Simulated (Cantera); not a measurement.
Thermodynamics of titanium nitride, carbide and oxide coatings, feed TiCl4 + H2 + N2

Charge: 1 mol TiCl4, a varied amount of H2, 1.4 mol N2, at 1125 °C and 0.248 Torr.

These are equilibrium values from Cantera (NASA tables, ideal gas, pure condensed phases), not measurements of a reactor. Candidate condensed phases: NH4Cl, Ti, TiCl2, TiCl3, TiCl4, TiN; 17 gas species. The tables' values for TiCl2 are old estimates; treat these amounts as uncertain. TiN: taken at fixed stoichiometry. The numbers say what is thermodynamically allowed, not how fast it happens.

```json
[
 {"n(H2) (mol)": "2.6", "x H2": "0.216", "x HCl": "0.516", "x N2": "0.199", "x TiCl3": "0.0602", "n TiN(s)": "0.624"},
 {"n(H2) (mol)": "3.1", "x H2": "0.263", "x HCl": "0.509", "x N2": "0.176", "x TiCl3": "0.0455", "n TiN(s)": "0.693"},
 {"n(H2) (mol)": "3.7", "x H2": "0.315", "x HCl": "0.492", "x N2": "0.155", "x TiCl3": "0.0334", "n TiN(s)": "0.755"},
 {"n(H2) (mol)": "4.4", "x H2": "0.370", "x HCl": "0.467", "x N2": "0.137", "x TiCl3": "0.0240", "n TiN(s)": "0.807"},
 {"n(H2) (mol)": "5.3", "x H2": "0.430", "x HCl": "0.433", "x N2": "0.119", "x TiCl3": "0.0164", "n TiN(s)": "0.853"},
 {"n(H2) (mol)": "6.3", "x H2": "0.486", "x HCl": "0.398", "x N2": "0.104", "x TiCl3": "0.0113", "n TiN(s)": "0.888"},
 {"n(H2) (mol)": "7.5", "x H2": "0.541", "x HCl": "0.360", "x N2": "0.0906", "x TiCl3": "0.00759", "n TiN(s)": "0.915"},
 {"n(H2) (mol)": "9", "x H2": "0.596", "x HCl": "0.320", "x N2": "0.0783", "x TiCl3": "0.00497", "n TiN(s)": "0.936"},
 {"n(H2) (mol)": "11", "x H2": "0.652", "x HCl": "0.278", "x N2": "0.0664", "x TiCl3": "0.00309", "n TiN(s)": "0.954"},
 {"n(H2) (mol)": "13", "x H2": "0.695", "x HCl": "0.245", "x N2": "0.0577", "x TiCl3": "0.00206", "n TiN(s)": "0.965"},
 {"n(H2) (mol)": "15", "x H2": "0.728", "x HCl": "0.219", "x N2": "0.0511", "x TiCl3": "0.00146", "n TiN(s)": "0.972"},
 {"n(H2) (mol)": "18", "x H2": "0.767", "x HCl": "0.188", "x N2": "0.0436", "x TiCl3": "0.000932", "n TiN(s)": "0.979"},
 {"n(H2) (mol)": "22", "x H2": "0.804", "x HCl": "0.159", "x N2": "0.0364", "x TiCl3": "0.000569", "n TiN(s)": "0.985"}
]
```
x: gas mole fraction; n: condensed amount in mol.

From 2.6 mol H2 to 22 mol H2 the condensed part is TiN(s). The main Ti-bearing gas is TiCl3 throughout. The share of Ti in condensed phases is highest at 22 mol H2 (98.5 %) and lowest at 2.6 mol H2 (62.4 %).
